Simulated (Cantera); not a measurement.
Thermodynamics of metals in furnace atmospheres, feed Cu + O₂ + N₂

A closed system holds: 1 mol Cu, a varied amount of O₂, 13 mol N₂, held at 71.0 Pa.

Cantera equilibrium calculation (NASA polynomials, part measured and part estimated; ideal gas, pure solids and liquids). Candidate condensed phases: Cu, CuO, Cu₂O; 12 gas species. Mutual solubility and eutectic melting of coexisting phases are not modelled. Equilibrium is a limit: real reactors are often held back by kinetics, nucleation or transport.

**Question.** Map the stable condensed phases over T = 475, 575, 675, 775, 875, 975, 1075, 1175, 1275 °C and n(O₂) in mol = 0.025, 0.043, 0.073, 0.12, 0.21, 0.36, 0.62, 1.1, 1.8.

**Answer.** 
```
T in °C \ n(O₂) in mol
         0.025 0.043 0.073  0.12  0.21  0.36  0.62   1.1   1.8
   1275      A     A     A     A     A     A     A     A     A
   1175      A     A     A     A     A     A     A     B     B
   1075      A     A     C     C     C     B     B     B     B
    975      C     C     C     C     C     B     B     B     B
    875      C     C     C     C     C     B     B     B     B
    775      C     C     C     C     C     B     B     B     B
    675      C     C     C     C     C     B     B     D     D
    575      C     C     C     C     C     E     D     D     D
    475      C     C     C     C     C     E     D     D     D
```
A: Cu; B: Cu₂O; C: Cu + Cu₂O; D: CuO; E: CuO + Cu₂O.
